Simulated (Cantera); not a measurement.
**Thermal oxidation and active oxidation of silicon: Si + O₂ + N₂ + CO₂**

Charge: 1 mol Si, a varied amount of O₂, 5.5 mol N₂, 0.012 mol CO₂, at 10.0 mbar.

Equilibrium computed with Cantera from the NASA thermochemical tables; the gas is ideal and each condensed phase is pure. Candidate condensed phases: C, Si, SiC, SiO₂, Si₂N₂O, Si₃N₄; 34 gas species. N₂ is the only nitrogen source here; it is nearly inert below about 1500 K, so the nitride shown seldom forms there in practice. Mutual solubility and eutectic melting of coexisting phases are not modelled. The tables hold silica as quartz up to 1696 K and as liquid above; real silica turns to tridymite and cristobalite and melts near 1996 K. Rates play no part.

Stable condensed phases:

```
T in °C \ n(O₂) in mol
          0.03 0.043 0.061 0.087  0.12  0.18  0.25  0.36  0.52  0.75   1.1   1.5   2.2
   1527      A     A     B     C     C     C     C     D     E     E     E     E     E
   1477      C     C     C     C     C     C     C     D     E     E     E     E     E
   1427      F     F     F     F     F     F     D     D     G     E     E     E     E
   1377      F     F     F     F     F     F     D     G     G     G     E     E     E
   1327      F     F     F     F     F     F     D     G     G     G     E     E     E
   1277      F     F     F     F     F     F     G     G     G     G     E     E     E
   1227      F     F     F     F     F     F     G     G     G     G     E     E     E
   1177      F     F     F     F     F     F     G     G     G     G     E     E     E
   1127      F     F     F     F     F     F     G     G     G     G     E     E     E
   1077      H     H     H     H     H     H     G     G     G     G     E     E     E
   1027      H     H     H     H     H     H     G     G     G     G     E     E     E
    977      H     H     H     H     H     H     G     G     G     G     E     E     E
    927      H     H     H     H     H     H     G     G     G     G     E     E     E
```

A: SiC + Si₃N₄; B: Si₃N₄; C: Si₂N₂O + Si₃N₄; D: Si₂N₂O; E: SiO₂; F: SiC + Si₂N₂O + Si₃N₄; G: SiO₂ + Si₂N₂O; H: C + Si₂N₂O + Si₃N₄.
